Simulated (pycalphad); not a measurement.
An equivalent pycalphad script:

```python
from pycalphad import Database, equilibrium, calculate, variables as v
import numpy as np
db = Database('COST507.tdb')
comps = ['MG', 'CU', 'SI', 'VA']
phases = ['BCC_A2', 'CU19SI6_ETA', 'CU33SI7_DELTA', 'CU4SI_EPSILON', 'CU56SI11_GAMMA', 'CUMG2', 'CUMGSI_SIGMA', 'CUMGSI_TAU', 'DIAMOND_A4', 'FCC_A1', 'HCP_A3', 'LAVES_C15', 'LIQUID', 'MG2SI']
eq = equilibrium(db, comps, phases, {v.X('CU'): 0.1346, v.X('SI'): 0.0467, v.T: np.arange(1650, 349, -25), v.P: 101325, v.N: 1}, output=['HM', 'SM'])
```

All values are pycalphad results on the COST 507 light-alloy database (1999) (1 atm), not direct measurements. No gas phase is included, though pure Mg would boil below 1377 °C. The data set is of 1999 and partly superseded. Phase fractions are per mole of atoms. Diffusion is slow at the low end, where real alloys seldom reach equilibrium.

Results at three of the temperatures:

```
T = 1375.00 K, P = 101325 Pa, N = 1 mol of atoms
G = -86994 J/mol, H = 36807 J/mol, S = 90.04 J/(mol K)  (SER reference)
chemical potentials (J/mol): Mg -80228, Cu -116846, Si -119582
phase             fraction      x(Mg)      x(Cu)      x(Si)
LIQUID              1.0000     0.8187     0.1346     0.0467
```

```
T = 1250.00 K, P = 101325 Pa, N = 1 mol of atoms
G = -75936 J/mol, H = 32616 J/mol, S = 86.84 J/(mol K)  (SER reference)
chemical potentials (J/mol): Mg -69350, Cu -104942, Si -107794
phase             fraction      x(Mg)      x(Cu)      x(Si)
LIQUID              1.0000     0.8187     0.1346     0.0467
```

```
T = 825.00 K, P = 101325 Pa, N = 1 mol of atoms
G = -41863 J/mol, H = 16929 J/mol, S = 71.26 J/(mol K)  (SER reference)
chemical potentials (J/mol): Mg -35830, Cu -65945, Si -78222
phase             fraction      x(Mg)      x(Cu)      x(Si)
LIQUID              0.9269     0.8307     0.1452     0.0241
MG2SI               0.0731     0.6667       none     0.3333
```

Changes of the phase set, refined by bisection:

| T (°C) | phases above | phases below |
|---|---|---|
| 652.1 | LIQUID | LIQUID + MG2SI |
| 497.3 | LIQUID + MG2SI | HCP_A3 + LIQUID + MG2SI |
| 478.4 | HCP_A3 + LIQUID + MG2SI | CUMG2 + HCP_A3 + MG2SI |

Database names, with the compositions (at.%) that they take in these runs: MG2SI: Mg 67 Si 33; CUMG2: Mg 67 Cu 33. HCP_A3 is hcp. An entry "none" or "no" means that the model of the phase leaves that element out.
